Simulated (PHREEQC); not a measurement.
Brine: speciation

Solution (55 °C): 1.2 mol NaCl, 0.012 mol H3BO3 and 0.25 mol MgCl2 per kg of water. Closed to the air; pH follows from the charge balance.

Equilibrium calculation in PHREEQC: Pitzer model, pitzer.dat.

### Question
Give the saturation index SI = log(IAP/K) of Bischofite (MgCl2:6H2O), Halite (NaCl), before anything precipitates. Which could form?

### Answer
Bischofite -5.49; Halite -1.65. All of them are undersaturated. (pH 5.12.)

In brines, pH and single-ion activities rest on the MacInnes convention. At this temperature some constants are extrapolated from 25 °C, and those without enthalpy data are left unchanged.
